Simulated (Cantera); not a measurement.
A closed system holds: 1 mol Fe₂O₃, a varied amount of O₂, 1.2 mol CO₂, held at 0.370 bar.

These are equilibrium values from Cantera (NASA tables, ideal gas, pure condensed phases), not measurements of a reactor. Candidate condensed phases: C, Fe, Fe(CO)₅, FeO, Fe₂O₃, Fe₃O₄; 15 gas species. Mutual solubility and eutectic melting of coexisting phases are not modelled. Rates play no part.

Stable condensed phases, one row left out:

```
T in K \ n(O₂) in mol
         0.41 0.62 0.83    1  1.2  1.5  1.7  1.9  2.1  2.3
   1848     A    A    A    A    A    A    A    A    A    A
   1798     A    A    A    A    A    A    A    A    A    A
   1748     A    A    A    A    A    A    A    A    A    A
   1698     A    A    A    A    A    A    A    A    A    A
   1598     B    B    B    B    B    B    B    B    B    B
   1548     B    B    B    B    B    B    B    B    B    B
   1498     B    B    B    B    B    B    B    B    B    B
   1448     B    B    B    B    B    B    B    B    B    B
   1398     B    B    B    B    B    B    B    B    B    B
   1348     B    B    B    B    B    B    B    B    B    B
```

A: Fe₃O₄; B: Fe₂O₃.

Q: Give the row for 1648 K.

A: 0.41: Fe₃O₄; 0.62: Fe₃O₄; 0.83: Fe₂O₃ + Fe₃O₄; 1: Fe₂O₃; 1.2: Fe₂O₃; 1.5: Fe₂O₃; 1.7: Fe₂O₃; 1.9: Fe₂O₃; 2.1: Fe₂O₃; 2.3: Fe₂O₃.
